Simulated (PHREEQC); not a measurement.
0.021 g of hydrous ferric oxide (600 m²/g; 0.2 weak and 0.005 strong sites per Fe, Dzombak-Morel constants, diffuse double layer) in 1 kg of water with 0.005 mol/kgw of an inert sodium salt and 8.4e-05 mol/kgw SrCl2, 1.5e-05 mol/kgw CdCl2 and 1.3e-06 mol/kgw MgCl2, at 25 °C; the pH is set by adding NaOH or the inert anion's acid. Oxygen alone is held at its pressure in air (log pO2 = -0.68). CO2 from the air is kept out. No solid was allowed to form.

All values are PHREEQC results (ion-association model, wateq4f.dat), not measurements.

| pH | Sr sorbed (%) | Cd sorbed (%) | Mg sorbed (%) | surface charge σ (C/m²) |
|---|---|---|---|---|
| 3 | 0.0 | 0.0 | 0.0 | 0.304 |
| 3.67 | 0.0 | 0.0 | 0.0 | 0.224 |
| 5 | 0.0 | 0.0 | 0.0 | (withheld) |
| 5.67 | 0.0 | (withheld) | 0.0 | (withheld) |
| 6.33 | 0.0 | (withheld) | 0.0 | 0.028 |
| 7.67 | 0.0 | 31.2 | (withheld) | (withheld) |
| 8.33 | 0.1 | 72.7 | 4.8 | 0.003 |
| 9 | 0.4 | 95.3 | 29.3 | -0.001 |
| 10.33 | (withheld) | 98.9 | 86.6 | -0.007 |
| 11 | 10.5 | 92.5 | 88.0 | -0.008 |

**Question.** Some entries are withheld; supply them.

**Answer.** 
- 5, surface charge σ (C/m²): 0.092
- 5.67, Cd sorbed (%): 0.5
- 5.67, surface charge σ (C/m²): 0.052
- 6.33, Cd sorbed (%): 4.2
- 7.67, Mg sorbed (%): 0.7
- 7.67, surface charge σ (C/m²): 0.006
- 10.33, Sr sorbed (%): 7.0

Along this series the solution becomes supersaturated in solids that the run did not let form, among them Cd(OH)2. The oxide is taken as insoluble; below pH 4 it would dissolve.
